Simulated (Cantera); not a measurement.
Input: 1 mol acetone, 1 mol NH3, 0.45 mol N2, equilibrated at 2523 K and 2780 Torr.

Equilibrium computed with Cantera from the NASA thermochemical tables; the gas is ideal and each condensed phase is pure. Candidate condensed phases: C, C6H6, C7H8, C8H18, H2O; 136 gas species. The feed counts by its element totals alone. Rates play no part.

Base state: H2 0.667, CO 0.154, N2 0.134, HCN 0.0224, H 0.0118, C2H2 (acetylene) 0.00794, HNC 0.00269, CH4 0.000238 (mole fractions); condensed: C(graphite).

Task: What changes in the equilibrium state with this change: pressure from 2780 Torr to 15.8 Torr?

Result: 
| species | before | after |
|---|---|---|
| H2 | 0.667 | 0.558 |
| CO | 0.154 | 0.144 |
| H | 0.0118 | 0.143 |
| HCN | 0.0224 | 0.0198 |
| N2 | 0.134 | 0.125 |
| CH4 | 0.000238 | 9.46e-7 |
| C2H4 | 1.31e-5 | 5.22e-8 |
| C(graphite), mol | 1.73 | 1.75 |
